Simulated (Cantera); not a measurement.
An adiabatic, constant-pressure homogeneous reactor starts with 2.93 % C2H4, 20.4 % O2, 76.7 % N2, equivalence ratio 0.43, at 1300 K and 9.87 atm.

Cantera simulation using GRI-Mech 3.0 (53 species, 325 reactions); the numbers are that mechanism's predictions, not measurements. GRI-Mech 3.0 was tuned for natural gas; its chemistry of ethylene as a main component is partial and can be far from experiment.

**Question.** Predict: time of steepest temperature rise; temperature at 0.500 s; equilibrium temperature; x(O2) at 0.500 s; x(NO) at 0.500 s; x(NO2) at 0.500 s; x(H2) at 0.500 s; x(OH) at 0.500 s.

**Answer.** 
```json
{
  "time_of_steepest_temperature_rise": "0.109 ms",
  "temperature at 0.500 s": "2278 K",
  "equilibrium_temperature": "2278 K",
  "x(O2) at 0.500 s": "0.110 (gas-phase equilibrium 0.110)",
  "x(NO) at 0.500 s": "0.0107 (gas-phase equilibrium 0.0107)",
  "x(NO2) at 0.500 s": "2.82e-5 (gas-phase equilibrium 2.82e-5)",
  "x(H2) at 0.500 s": "0.000100 (gas-phase equilibrium 0.000100)",
  "x(OH) at 0.500 s": "0.00245 (gas-phase equilibrium 0.00245)"
}
```
